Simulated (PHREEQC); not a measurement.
0.067 g of hydrous ferric oxide (600 m²/g; 0.2 weak and 0.005 strong sites per Fe, Dzombak-Morel constants, diffuse double layer) in 1 kg of water with 0.001 mol/kgw of an inert sodium salt and 0.0049 mmol/kgw CuSO4, at 25 °C; the pH is set by adding NaOH or the inert anion's acid. Oxygen alone is held at its pressure in air (log pO2 = -0.68). No CO2 enters from the air. Nothing may precipitate in this run.

Model: ion-association model, wateq4f.dat, run in PHREEQC.

Predict Cu sorbed (%), surface charge σ (C/m²), surface potential ψ (mV) at pH = 4.5, 5, 9.5, 11.


| pH | Cu sorbed (%) | surface charge σ (C/m²) | surface potential ψ (mV) |
|---|---|---|---|
| 4.5 | 4.2 | 0.072 | 186 |
| 5 | 22.6 | 0.046 | 164 |
| 9.5 | 99.7 | -0.008 | -76 |
| 11 | 99.4 | -0.051 | -152 |

The database's constant for dissolved Cu(OH)2 is higher than later reviews accept.
